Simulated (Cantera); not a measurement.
A closed system holds: 1 mol acetone, 0.056 mol CO2, held at 2550 K and 1 atm.

Equilibrium computed with Cantera from the NASA thermochemical tables; the gas is ideal and each condensed phase is pure. Candidate condensed phases: C, C6H6, C7H8, C8H18, H2O; 110 gas species. The feed counts by its element totals alone. Equilibrium is a limit: real reactors are often held back by kinetics, nucleation or transport.

Base state: H2 0.698, CO 0.267, H 0.0259, C2H2 (acetylene) 0.00928, CH4 6.84e-5, C4H2 5.10e-5, CH3 4.51e-5, C2H 2.74e-5 (mole fractions); condensed: C(graphite).

What changes in the equilibrium state with this change: temperature from 2550 K to 2973.15 K?


```tsv
species	before	after
H2	0.698	0.597
CO	0.267	0.255
H	0.0259	0.111
C2H2 (acetylene)	0.00928	0.0343
C2	9.78e-8	2.33e-5
C3	1.05e-6	0.000231
C	3.22e-7	3.87e-5
C(graphite), mol	1.86	1.62
```
